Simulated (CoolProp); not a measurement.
The fluid at 464.35 K and 3.88 MPa flows at 1.4 m/s in a round tube of 50 mm bore and 45 µm roughness, fully developed (64/Re and Nu = 3.66 if laminar; Colebrook and Gnielinski if turbulent). The same conditions are run with several fluids, on thermodynamics alone (safety and materials aside).

The numbers come from the reference Helmholtz-energy equation of state of each fluid (ethanol: Schroeder 2014; m-xylene: Zhou 2012; n-dodecane: Lemmon 2004; p-xylene: Zhou 2012; o-xylene: Zhou 2012) in CoolProp.

| fluid | Reynolds number | Darcy friction factor | pressure drop (Pa/m) | heat-transfer coefficient (W/(m² K)) | mass flow (kg/h) |
|---|---|---|---|---|---|
| ethanol | 384000 | 0.0200 | 228 | ? | 5760 |
| m-xylene | 305000 | 0.0202 | 280 | 2890 | 7010 |
| n-dodecane | 173000 | 0.0208 | ? | 2360 | 6180 |
| p-xylene | 308000 | 0.0202 | 279 | 2900 | ? |
| o-xylene | ? | 0.0203 | 290 | 2760 | 7220 |

Task: What belongs in the gaps?

Result: 
- ethanol, heat-transfer coefficient (W/(m² K)): 4930
- n-dodecane, pressure drop (Pa/m): 255
- p-xylene, mass flow (kg/h): 6990
- o-xylene, Reynolds number: 266000

Transport values come from each fluid's own correlations.
